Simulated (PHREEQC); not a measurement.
A made-up water analysis in mg/L, 25 °C, pH 7.59, pe 11.5: Na 11.6; K 42.3; Ca 31.2; Mg 9.1; Cl 48.6; S(6) as SO4 72; Alkalinity as HCO3 51.7; Pb 0.0992; Sr 0.21; Cu(2) 0.358; Ba 2.1; Br 0.18; F 0.0909.

Cl is adjusted to close the charge balance.
Valence states are taken as typed.

Computed with PHREEQC (ion-association model, wateq4f.dat).

Q: The ionic strength comes out as 0.00549 mol/kgw. What activity coefficients do F-, Sr+2, Ba+2, Na+, Mg+2 get?

A: F- 0.92, Sr+2 0.74, Ba+2 0.73, Na+ 0.92, Mg+2 0.74.

This is a speciation only: nothing precipitates in the calculation. The solution is supersaturated, for example in Barite, Malachite, so a real one may precipitate; this is no full list. The database's constant for dissolved Cu(OH)2 is higher than later reviews accept.
